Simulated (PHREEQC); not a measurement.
PHREEQC input (ion-association model, wateq4f.dat):

```
SOLUTION_MASTER_SPECIES
  An  An-  0  An  62.0  # stands for a non-complexing anion
SOLUTION_SPECIES
  An- = An-
    -log_k 0
    -gamma 3.0 0
PHASES
  Fix_H+
    H+ = H+
    -log_k 0
SOLUTION 1
  temp 25
  units mmol/kgw
  pH 7 charge
  Cl 2.9
  Cd 0.91
  Ca 0.54
  Na 5
  An 5
END
SELECTED_OUTPUT 1
  -reset false
  -pH true
  -pe true
  -ionic_strength true
  -water true
  -totals Ca Cd Cl Na
  -molalities Hfo_wOH Hfo_wOH2+ Hfo_wO- Hfo_sOH Hfo_sOH2+ Hfo_sO- Hfo_sOCd+ Hfo_wOCd+ Hfo_sOHCa+2 Hfo_wOCa+
  -saturation_indices Portlandite Cd(OH)2 CdOHCl Halite
USER_PUNCH 1
  -headings sigma psi
  10 PUNCH EDL("sigma", "Hfo"), EDL("psi", "Hfo")
PRINT
  -reset false
USE solution 1
SURFACE 1
  Hfo_wOH 0.000651685 600 0.29
  Hfo_sOH 1.62921e-05
EQUILIBRIUM_PHASES 1
  Fix_H+ -3 HAn 10
    -force_equality true
  O2(g) -0.68 10
END
# ... the last block is repeated for the other 16 points of pH, with NaOH or the acid as the point needs
```

Selected output (columns that matter, 17 of 17 rows; pH added in front):

```
pH	mu	Ca	Cd	Na	m_Hfo_wOH	m_Hfo_wOH2+	m_Hfo_wO-	m_Hfo_sOH	si_Portlandite	si_Cd(OH)2	si_CdOHCl	si_Halite	sigma	psi
3	0.010466	0.00054	0.00091	0.005	8.402e-05	0.00056738	2.8503e-07	2.1004e-06	-20.245	-10.944	-6.4189	-6.5333	0.32235	0.20471
3.5	0.0096654	0.00054	0.00090999	0.005	0.00017177	0.00047851	1.4125e-06	4.2917e-06	-19.239	-9.9386	-5.9122	-6.5304	0.27119	0.19788
4	0.009374	0.00054	0.00090993	0.005	0.00026995	0.00037731	4.4245e-06	6.7183e-06	-18.237	-8.9367	-5.4097	-6.5293	0.21198	0.18602
4.5	0.0092474	0.00054	0.00090945	0.005	0.0003564	0.00028507	1.0208e-05	8.6145e-06	-17.236	-7.936	-4.9088	-6.5288	0.15642	0.17078
5	0.0091744	0.00054	0.00090664	0.005	0.00042112	0.00021126	1.9231e-05	8.398e-06	-16.235	-6.9369	-4.4095	-6.5285	0.11049	0.15319
5.5	0.0091142	0.00054	0.00089891	0.005	0.00046387	0.00015564	3.1672e-05	4.0633e-06	-15.235	-5.9402	-3.9125	-6.5281	0.075503	0.13395
6	0.0090669	0.00053999	0.00089106	0.005	0.00048506	0.00011669	4.6193e-05	8.2016e-07	-14.234	-4.9437	-3.4158	-6.5277	0.049667	0.11292
6.5	0.0090131	0.00053997	0.00086832	0.0050246	0.00047985	8.1661e-05	6.4595e-05	1.2621e-07	-13.234	-3.9547	-2.9262	-6.5249	0.032596	0.09223
7	0.0089656	0.0005399	0.00079266	0.0051904	0.0004076	3.5405e-05	0.0001075	2.732e-08	-12.234	-2.9946	-2.4643	-6.5089	0.025143	0.07993
7.5	0.0088944	0.00053978	0.00069161	0.0053982	0.00025622	8.1291e-06	0.00018501	8.6018e-09	-11.233	-2.0547	-2.0219	-6.4893	0.023134	0.076227
8	0.008838	0.00053966	0.00061663	0.0055549	0.00011831	1.2589e-06	0.0002547	2.8982e-09	-10.233	-1.1076	-1.5732	-6.4751	0.022318	0.074716
8.5	0.0087992	0.00053958	0.00057919	0.0056463	4.4547e-05	1.5566e-07	0.00029205	9.6151e-10	-9.2326	-0.1448	-1.1101	-6.4677	0.021804	0.073746
9	0.0087533	0.00053951	0.00056512	0.0057218	1.5486e-05	1.789e-08	0.00030711	3.1996e-10	-8.2323	0.8138	-0.6531	-6.4633	0.021212	0.072605
9.5	0.0086667	0.00053939	0.00056142	0.0058601	5.5337e-06	2.2394e-09	0.00031325	1.1306e-10	-7.2318	1.7212	-0.25	-6.457	0.019917	0.069975
10	0.0085659	0.00053898	0.00056279	0.0061614	2.2931e-06	3.7945e-10	0.00031745	4.7044e-11	-6.2317	2.4903	0.0139	-6.4403	0.017055	0.063372
10.5	0.0086863	0.00053705	0.00056845	0.0067147	1.2478e-06	1.1069e-10	0.00032223	2.6043e-11	-5.2354	3.0179	0.0435	-6.4012	0.01234	0.049811
11	0.0094496	0.00052588	0.00058437	0.0077551	8.8977e-07	5.5405e-11	0.00032734	1.9527e-11	-4.2542	3.2966	-0.1691	-6.3315	0.006868	0.029325
```

Along this series the solution becomes supersaturated in solids that the run did not let form, among them Cd(OH)2. The oxide is taken as insoluble; below pH 4 it would dissolve.
